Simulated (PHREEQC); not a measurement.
Predominance of As at 25 °C: total As 1e-05 mol/kgw, P 0.00037, in an inert sodium salt; pH is set by adding NaOH or an inert acid, and the ionic strength runs from 0.10 to 0.25 mol/kgw over the map. No CO2 enters from the air. The second axis is pe, inside the stability field of water, with full redox equilibrium. Solids allowed: Arsenolite, As_native. Others were left out.  Each point names the form that holds most of the As.

Equilibrium calculation in PHREEQC: ion-association model, wateq4f.dat.

Question: At pe = -2, how does the predominant form change with pH (grid from 3 to 13, step 1)?

Answer: As_native (solid) at pH 3 to 4; H3AsO3 (aq) at pH 5 to 8; HAsO4-2 at pH 9 to 11; AsO4-3 at pH 12 to 13.

Question: At pe = -8, how does the predominant form change with pH (grid from 9 to 13, step 1)?

Answer: As_native (solid) at pH 9 to 10; H2AsO3- at pH 11; AsO4-3 at pH 12 to 13.

Phases and species missing from the database can't appear, and slow reactions may keep a real system off this map. H3PO4, which wateq4f.dat lacks, is added to it with the constant of phreeqc.dat.
